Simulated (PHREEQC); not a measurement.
# Ultrapure water in contact with air or piping

A made-up water analysis in mg/kgw, 10 °C, pH 6.49, pe 11:

| constituent | mg/kgw |
|---|---|
| Na | 0.0145 |
| K | 0.000148 |
| Ca | 0.00672 |
| Mg | 0.000675 |
| Cl | 0.0187 |
| S(6) as SO4 | 0.00658 |
| Alkalinity as HCO3 | 0.0215 |
| Si as SiO2 | 9.4e-05 |
| Zn | 0.000756 |
| Sr | 1.51e-05 |

Cl is adjusted to close the charge balance.
Valence states are taken as typed.

Model: ion-association model, phreeqc.dat, run in PHREEQC.

Q: Give the saturation index SI = log(IAP/K) of Chalcedony (SiO2), SiO2(a) (SiO2), Quartz (SiO2), before anything precipitates. Which could form?

A: Chalcedony -5.07; SiO2(a) -5.96; Quartz -4.59. All of them are undersaturated.

Constants without temperature data keep their 25 °C values here.

A positive SI says that a solid can form, not how fast.
